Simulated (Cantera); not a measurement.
Feed: 1 mol TiN, 1.8 mol H2O, 53 mol H2, at 1227 °C and 9.00 Pa.

Equilibrium computed with Cantera from the NASA thermochemical tables; the gas is ideal and each condensed phase is pure. Candidate condensed phases: H2O, Ti, TiN, TiO, TiO2, Ti2O3, Ti3O5, Ti4O7; 27 gas species. Kinetics and transport are ignored.

Base state: H2 0.987, N2 0.00903, H2O 0.00241, H 0.00184 (mole fractions); condensed: Ti3O5(s).

Task: What changes in the equilibrium state with this change: temperature from 1227 °C to 1050 °C?

Result: 
```
species         before     after
-------------  -------  --------
H2               0.987     0.990
N2             0.00903   0.00904
H2O            0.00241  0.000904
H              0.00184  0.000166
Ti3O5(s), mol    0.333         0
Ti4O7(s), mol        0     0.250
```
Condensed phases not in the tables: Magnéli phases beyond Ti4O7.
